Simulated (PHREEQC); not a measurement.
Solution (20 °C): 0.22 mol TMAH, 2.1e-05 mol H4SiO4 and 0.16 mol NaHCO3 per kg of water. Closed to the air; pH follows from the charge balance.

The numbers come from PHREEQC with the ion-association model, phreeqc.dat.

**Question.** Give the saturation index SI = log(IAP/K) of Quartz (SiO2), SiO2(a) (SiO2), Chalcedony (SiO2), before anything precipitates. Which could form?

**Answer.** Quartz -3.89; SiO2(a) -5.19; Chalcedony -4.33. All of them are undersaturated. (pH 12.76.)

(CH3)4N+ isn't in the database: it is added as a free cation with an ion size of 4 Å.

A positive SI says that a solid can form, not how fast.
